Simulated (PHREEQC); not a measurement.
A made-up water analysis in mmol/kgw, 25 °C, pH 6.8, pe 0.6:

| constituent | mmol/kgw |
|---|---|
| Na | 1.18 |
| K | 1.44 |
| Ca | 0.991 |
| Mg | 0.45 |
| Cl | 1.52 |
| S(6) | 0.59 |
| Alkalinity (meq/kgw) | 2.73 |
| Ba | 0.00242 |
| Sr | 0.0219 |
| F | 0.0229 |

Valence states are taken as typed.

Equilibrium calculation in PHREEQC: ion-association model, wateq4f.dat.

No solid was allowed to form.

Order these Sr species by the share of Sr that they hold, largest first: SrHCO3+, SrSO4, Sr+2.

Sr+2 (93 %), SrSO4 (4.6 %), SrHCO3+ (2.7 %)

Order these S species by the share of S that they hold, largest first: SO4-2, NaSO4-, CaSO4, KSO4-, MgSO4.

SO4-2 (87 %), CaSO4 (7.9 %), MgSO4 (4.2 %), KSO4- (0.61 %), NaSO4- (0.36 %)

The pH is 6.80 and the ionic strength 0.00719 mol/kgw. The solution is supersaturated, for example in Barite, so a real one may precipitate; this is no full list.
